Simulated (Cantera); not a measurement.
What does this Cantera script print?

```python
import numpy as np
import cantera as ct

gas = ct.Solution("gri30.yaml")
gas.TPX = 1075, 850000, {'C2H6': 0.021, 'O2': 0.0021, 'N2': 1}
reactor = ct.IdealGasConstPressureReactor(gas, energy="off", clone=False)
net = ct.ReactorNet([reactor])
net.rtol, net.atol = 1e-08, 1e-18
show = ['C2H6', 'O2', 'CO2', 'C2H', 'N2O', 'H2O2', 'HCO']
times = np.geomspace(2e-06, 4, 9)

steps = ct.SolutionArray(gas, extra=["t"])
rows = []
print(f"{'t/s':>10s}{'T/K':>9s}{'P/Pa':>11s}" + "".join(f"{s:>11s}" for s in show))
for t in times:
    while net.time < t:
        t_next = net.step()
        steps.append(gas.state, t=t_next)
    rows.append([np.interp(t, steps.t, y) for y in (steps.T, steps.P, *steps(*show).X.T)])
    print(f"{t:10.3e}{rows[-1][0]:9.1f}{rows[-1][1]:11.4g}" + "".join(f"{x:11.3e}" for x in rows[-1][2:]))
rate = np.gradient(steps.T, steps.t)
print("integrator steps:", len(steps.t))
if steps.T.max() > steps.T[0] + 200:
    print(f"time of steepest temperature rise: {steps.t[rate.argmax()]:.4e} s")
gas.TPX = 1075, 850000, {'C2H6': 0.021, 'O2': 0.0021, 'N2': 1}
gas.equilibrate("TP")
print(f"equilibrium (TP): T = {gas.T:.1f} K  " + "  ".join(f"{s} {gas[s].X[0]:.3e}" for s in show))
```

Output:

```
       t/s      T/K       P/Pa       C2H6         O2        CO2        C2H        N2O       H2O2        HCO
 2.000e-06   1075.0    8.5e+05  2.053e-02  2.053e-03  1.675e-19  6.196e-36  9.789e-20  3.610e-23  1.327e-21
 1.226e-05   1075.0    8.5e+05  2.053e-02  2.053e-03  5.951e-17  2.489e-31  6.818e-18  5.915e-18  1.370e-19
 7.521e-05   1075.0    8.5e+05  2.053e-02  2.053e-03  9.268e-15  1.089e-26  3.824e-15  5.720e-13  5.806e-17
 4.612e-04   1075.0    8.5e+05  2.052e-02  2.052e-03  2.862e-13  1.805e-23  7.386e-13  2.344e-09  5.745e-15
 2.828e-03   1075.0    8.5e+05  2.051e-02  2.049e-03  7.891e-12  2.341e-20  3.477e-11  2.440e-07  5.575e-13
 1.734e-02   1075.0    8.5e+05  1.980e-02  1.923e-03  1.745e-08  5.794e-16  9.155e-10  4.292e-06  7.504e-11
 1.064e-01   1075.0    8.5e+05  6.981e-03  1.650e-05  2.042e-05  2.127e-14  4.797e-09  1.599e-08  2.003e-10
 6.523e-01   1075.0    8.5e+05  2.715e-03  3.467e-09  2.204e-05  2.097e-14  4.332e-09  1.377e-12  2.472e-12
 4.000e+00   1075.0    8.5e+05  1.668e-03  9.315e-18  2.262e-05  3.007e-14  2.392e-09  5.842e-19  1.746e-12
integrator steps: 1745
equilibrium (TP): T = 1075.0 K  C2H6 5.096e-05  O2 5.417e-32  CO2 4.179e-09  C2H 2.145e-15  N2O 9.355e-24  H2O2 1.710e-32  HCO 1.793e-13
```

Model: GRI-Mech 3.0 (53 species, 325 reactions), integrated in Cantera. GRI-Mech 3.0 stops at C3 and has no aromatics, soot or wall deposition, so with more carbon than oxygen in the feed, carbon stays in small species such as C2H2 where larger ones or solid carbon would form.
